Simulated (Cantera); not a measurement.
Predominance diagram of Cu at 827 °C against the partial pressures of O2 and H2O (log10, bar). Cantera with NASA thermochemical tables; ideal gases at 1 bar, condensed phases pure. Candidates: Cu(s), CuO(s), Cu(OH)2(s), Cu2O(s). Only these pure phases compete in this equilibrium. 

Which phase is stable at these pairs, and which metal-bearing vapour leads over it? (-18.6, 0); (1, -5.6); (-16.1, -4.6); (-8.8, -8.4); (-8.8, -2.8); (-18.6, -0.9); (-12.4, -11.1)


| log p(O2) | log p(H2O) | phase | chief vapour | log p (bar) |
|---|---|---|---|---|
| -18.6 | 0 | Cu(s) | Cu | -9.2 |
| 1 | -5.6 | CuO(s) | CuO | -12.3 |
| -16.1 | -4.6 | Cu(s) | Cu | -9.2 |
| -8.8 | -8.4 | Cu(s) | Cu | -9.2 |
| -8.8 | -2.8 | Cu(s) | Cu | -9.2 |
| -18.6 | -0.9 | Cu(s) | Cu | -9.2 |
| -12.4 | -11.1 | Cu(s) | Cu | -9.2 |
